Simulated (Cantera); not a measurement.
## Premixed flame

A freely propagating, adiabatic, planar premixed flame of 4.79 % C3H8, 20.0 % O2, 75.2 % N2, equivalence ratio 1.2, unburnt at 675 K and 450 Torr; mixture-averaged transport, grid criteria slope 0.08 and curve 0.16, no radiation.

Model: GRI-Mech 3.0 (53 species, 325 reactions), integrated in Cantera. GRI-Mech 3.0 was tuned for natural gas; its chemistry of propane as a main component is partial and can be far from experiment. Burning velocities carry a grid error of a few per cent, more on coarse grids.

| z (mm) | T (K) | u (m/s) | x C3H8 | x O2 | x CH2CO | x H2O | x CH2 | x H2O2 |
|---|---|---|---|---|---|---|---|---|
| -1.18 | 675 | 2.11 | 0.0479 | 0.199 | <1e-8 | 3.04e-5 | <1e-8 | <1e-8 |
| -0.785 | 676 | 2.12 | 0.0477 | 0.199 | 2.51e-7 | 0.000346 | <1e-8 | 6.72e-8 |
| -0.589 | 681 | 2.14 | 0.0475 | 0.197 | 1.55e-6 | 0.00125 | <1e-8 | 2.78e-7 |
| -0.393 | 718 | 2.28 | 0.0467 | 0.193 | 1.85e-5 | 0.00620 | <1e-8 | 1.54e-6 |
| -0.196 | 1027 | 3.38 | 0.0343 | 0.159 | 0.000444 | 0.0367 | 8.78e-7 | 9.08e-6 |
| -0.0981 | 1419 | 4.85 | 0.0115 | 0.114 | 0.00148 | 0.0716 | 2.90e-5 | 1.13e-5 |
| 0 | 1808 | 6.35 | 0.000430 | 0.0655 | 0.00150 | 0.106 | 0.000127 | 1.94e-6 |
| 0.0981 | 2007 | 7.09 | 9.77e-7 | 0.0346 | 0.000394 | 0.126 | 8.50e-5 | 3.36e-7 |
| 0.196 | 2066 | 7.30 | <1e-8 | 0.0205 | 4.40e-5 | 0.133 | 1.44e-5 | 1.30e-7 |
| 0.393 | 2097 | 7.37 | <1e-8 | 0.0124 | 2.69e-7 | 0.134 | 1.05e-7 | 1.08e-7 |
| 0.785 | 2126 | 7.44 | <1e-8 | 0.00977 | <1e-8 | 0.133 | <1e-8 | 9.46e-8 |
| 1.57 | 2166 | 7.55 | <1e-8 | 0.00852 | <1e-8 | 0.134 | <1e-8 | 8.14e-8 |
| 3.14 | 2220 | 7.71 | <1e-8 | 0.00709 | <1e-8 | 0.138 | <1e-8 | 6.69e-8 |
x: mole fraction of selected species; z is measured from the peak of heat release.

```
Quantity                    Result
------------------------  --------
laminar burning velocity  210 cm/s
thermal thickness         0.393 mm
peak x(CH2CO)              0.00181
peak x(CH2)               0.000135
peak x(H2O2)               1.25e-5
grid points                    148
```
